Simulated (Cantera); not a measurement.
An isothermal, constant-pressure homogeneous reactor starts with C₂H₆ : O₂ : N₂ : H₂ = 0.02 : 0.0038 : 1 : 0.0091 (molar parts), at 1550 K and 6.12 atm.

Cantera simulation using GRI-Mech 3.0 (53 species, 325 reactions); the numbers are that mechanism's predictions, not measurements. GRI-Mech 3.0 stops at C3 and has no aromatics, soot or wall deposition, so with more carbon than oxygen in the feed, carbon stays in small species such as C2H2 where larger ones or solid carbon would form.

One state of this run: x C₂H₆ = 4.83e-6; x O₂ = 8.53e-5; x NO = 9.16e-9; x CH₄ = 0.00605; x CH₂CO = 7.35e-6. x: mole fraction; the columns are a selection and need not sum to one.

Question: Which value of t (s) does it belong to?
A. 0.884
B. 0.260
C. 0.000576
D. 0.00665

Answer: D, 0.00665
